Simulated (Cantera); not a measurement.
Input (Python, Cantera):

```python
import numpy as np
import cantera as ct

gas = ct.Solution("gri30.yaml")


def delay(T, t_max=10):
    gas.TPX = T, 270000, {'C2H4': 1, 'O2': 2.31, 'N2': 8.08}
    reactor = ct.IdealGasConstPressureReactor(gas, clone=False)
    net = ct.ReactorNet([reactor])
    net.rtol, net.atol = 1e-8, 1e-16
    while net.time < t_max:
        t_old, T_old = net.time, reactor.T
        net.step()
        if reactor.T > T + 400:  # ignition: a rise of 400 K
            return t_old + (T + 400 - T_old) / (reactor.T - T_old) * (net.time - t_old)
    return np.nan


taus = []
for T in [1450, 1525, 1600, 1675, 1750]:
    taus.append(delay(T))
    print(f"T0 = {T:6g} K   tau = {taus[-1]:.4e} s")

# d ln(tau) / d ln(k), from doubling and halving each rate constant
T, sens = 1525, []
for i in range(gas.n_reactions):
    gas.set_multiplier(2.0, i)
    up = delay(T)
    gas.set_multiplier(0.5, i)
    down = delay(T)
    gas.set_multiplier(1.0, i)
    sens.append((np.log(up / down) / np.log(4.0), gas.reaction(i).equation))
sens.sort(key=lambda x: -abs(x[0]))
print(f"sensitivities at {T} K")
for s, eq in sens[:10]:
    print(f"{s:8.3f}  {eq}")
```

Result:

```
T0 =   1450 K   tau = 1.6201e-05 s
T0 =   1525 K   tau = 1.0831e-05 s
T0 =   1600 K   tau = 7.8767e-06 s
T0 =   1675 K   tau = 6.0376e-06 s
T0 =   1750 K   tau = 4.7968e-06 s
sensitivities at 1525 K
  -0.624  C2H3 + O2 <=> CH2CHO + O
  -0.479  C2H4 + O <=> CH2CHO + H
   0.409  C2H4 + O <=> CH3 + HCO
  -0.404  H + O2 <=> O + OH
   0.394  C2H3 + O2 <=> CH2O + HCO
  -0.173  HCO + M <=> CO + H + M
  -0.157  C2H4 + OH <=> C2H3 + H2O
   0.152  HCO + O2 <=> CO + HO2
  -0.131  CH2CO + H (+M) <=> CH2CHO (+M)
   0.077  C2H3 + O2 <=> C2H2 + HO2
```

Cantera simulation using GRI-Mech 3.0 (53 species, 325 reactions); the numbers are that mechanism's predictions, not measurements. GRI-Mech 3.0 was tuned for natural gas; its chemistry of ethylene as a main component is partial and can be far from experiment.
